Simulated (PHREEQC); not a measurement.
Solution A (0.017 mol/kgw NaHCO3 and 0.13 mol/kgw NaF) is mixed with solution B (0.051 mol/kgw H3PO4, 0.11 mol/kgw NH3 and 7.5e-05 mol/kgw KCl) at 20 °C; shares are by mass of water, 1 kg in all. Oxygen is held at 0.21 atm. CO2 from the air is kept out. Solids allowed: Halite, Nahcolite, Natron. Others were left out.

The numbers come from PHREEQC with the ion-association model, wateq4f.dat.

Q: Predict HPO4-2 (mol/kgw) at share of solution B = 0.4, 0.5, 0.9.

A: 
```tsv
share of solution B	HPO4-2 (mol/kgw)
0.4	0.0189
0.5	0.0238
0.9	0.0444
```

Complexes and solids missing from the database can't appear. Carbamate, which ammonia and carbonate form, is missing from the database. H3PO4, which wateq4f.dat lacks, is added to it with the constant of phreeqc.dat.
